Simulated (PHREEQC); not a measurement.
PHREEQC input (ion-association model, phreeqc.dat):

```
SOLUTION 1
  temp 25
  units mol/kgw
  pH 7 charge
  K 0.023
  N(5) 0.72
  Al 0.24
  S(6) 0.1215
  Cu(2) 0.0015
END
```

Output (species under 1e-10 mol/kgw left out):

```
Initial solution 1.

-----------------------------Solution composition------------------------------

	Elements           Molality       Moles

	Al                2.400e-01   2.400e-01
	Cu(2)             1.500e-03   1.500e-03
	K                 2.300e-02   2.300e-02
	N(5)              7.200e-01   7.200e-01
	S(6)              1.215e-01   1.215e-01

----------------------------Description of solution----------------------------

                                       pH  =   0.850      Charge balance
                                       pe  =   4.000
    Specific Conductance (µS/cm,  25°C)  = 80015
                        Density (g/cm³)  =   1.04299
                               Volume (L)  =   1.02015
                        Activity of water  =   0.979
                 Ionic strength (mol/kgw)  =   1.255e+00
                       Mass of water (kg)  =   1.000e+00
                 Total alkalinity (eq/kg)  =  -2.170e-01
                       Temperature (°C)  =  25.00
                  Electrical balance (eq)  =   2.600e-14
 Percent error, 100*(Cat-|An|)/(Cat+|An|)  =   0.00
                               Iterations  =  14
                                  Total H  = 1.112294e+02
                                  Total O  = 5.815222e+01

----------------------------Distribution of species----------------------------

                                               Log       Log       Log    mole V
   Species          Molality    Activity  Molality  Activity     Gamma  cm³/mol

   H+              1.915e-01   1.411e-01    -0.718    -0.850    -0.133      0.00
   H2O             5.551e+01   9.794e-01     1.744    -0.009     0.000     18.07
Al            2.400e-01
   Al+3            1.574e-01   1.010e-02    -0.803    -1.996    -1.193    -39.84
   AlSO4+          7.776e-02   4.739e-02    -1.109    -1.324    -0.215     (0)
   Al(SO4)2-       3.648e-03   2.223e-03    -2.438    -2.653    -0.215     (0)
   AlHSO4+2        1.210e-03   5.930e-04    -2.917    -3.227    -0.310     (0)
   AlOH+2          4.054e-06   6.964e-07    -5.392    -6.157    -0.765    -26.46
Cu(2)         1.500e-03
   Cu+2            1.437e-03   2.786e-04    -2.843    -3.555    -0.712    -24.98
   CuSO4           6.321e-05   8.438e-05    -4.199    -4.074     0.125     13.09
K             2.300e-02
   K+              2.278e-02   1.339e-02    -1.642    -1.873    -0.231      9.97
   KSO4-           2.168e-04   1.395e-04    -3.664    -3.855    -0.191     35.13
N(5)          7.200e-01
   NO3-            7.200e-01   3.853e-01    -0.143    -0.414    -0.272     30.63
S(6)          1.215e-01
   AlSO4+          7.776e-02   4.739e-02    -1.109    -1.324    -0.215     (0)
   HSO4-           2.433e-02   2.035e-02    -1.614    -1.691    -0.077     41.20
   SO4-2           1.062e-02   1.483e-03    -1.974    -2.829    -0.855     18.62
   Al(SO4)2-       3.648e-03   2.223e-03    -2.438    -2.653    -0.215     (0)
   AlHSO4+2        1.210e-03   5.930e-04    -2.917    -3.227    -0.310     (0)
   KSO4-           2.168e-04   1.395e-04    -3.664    -3.855    -0.191     35.13
   CuSO4           6.321e-05   8.438e-05    -4.199    -4.074     0.125     13.09

------------------------------Saturation indices-------------------------------

  Phase               SI** log IAP   log K(298 K,   1 atm)

  Al(OH)3(a)      -10.27      0.53   10.80  Al(OH)3
  Alunite          -7.07     -8.47   -1.40  KAl3(SO4)2(OH)6
  Gibbsite         -7.58      0.53    8.11  Al(OH)3
  H2(g)            -9.75    -12.85   -3.10  H2
  H2O(g)           -1.51     -0.01    1.50  H2O
  O2(g)           -63.80    -66.70   -2.89  O2

**For a gas, SI = log10(fugacity). Fugacity = pressure * phi / 1 atm.
  For ideal gases, phi = 1.
```

This is a speciation only: nothing precipitates in the calculation. The ionic strength is past about 0.7 mol/kgw, beyond the range of this activity model, so the values are rough. Species that the database lacks are ignored. Rows of some solids may be left out of the saturation table. The pe isn't typed and stays at its default of 4, so the indices of metals, sulfur and redox gases mean little. The printed conductance leaves out ions that have no diffusion coefficient in the database.
